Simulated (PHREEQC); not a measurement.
# Metal-bearing waste water (model solution)

Make-up at 15 °C: 41 mmol/kgw MnSO4, 46 mmol/kgw ZnCl2 and 0.11 mmol/kgw Na2SO4. Closed to the air; pH follows from the charge balance.

Computed with PHREEQC (ion-association model, wateq4f.dat).

**Question.** Give the saturation index SI = log(IAP/K) of Zincite(c) (ZnO), Goslarite (ZnSO4:7H2O), before anything precipitates. Which could form?

**Answer.** Zincite(c) -2.85; Goslarite -2.22. All of them are undersaturated. (pH 5.42.)
